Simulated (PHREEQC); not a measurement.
# Nickel, zinc or cadmium bath: an equilibrium model

A solution holds 0.22 mol/kgw ZnCl2, 0.00076 mol/kgw NaOH and 0.0016 mol/kgw H2SO4, at 25 °C. Closed to the air; pH follows from the charge balance.

Computed with PHREEQC (ion-association model, wateq4f.dat).

Q: Give the saturation index SI = log(IAP/K) of Halite (NaCl), Goslarite (ZnSO4:7H2O), before anything precipitates. Which could form?

A: Halite -5.47; Goslarite -3.40. All of them are undersaturated. (pH 2.74.)
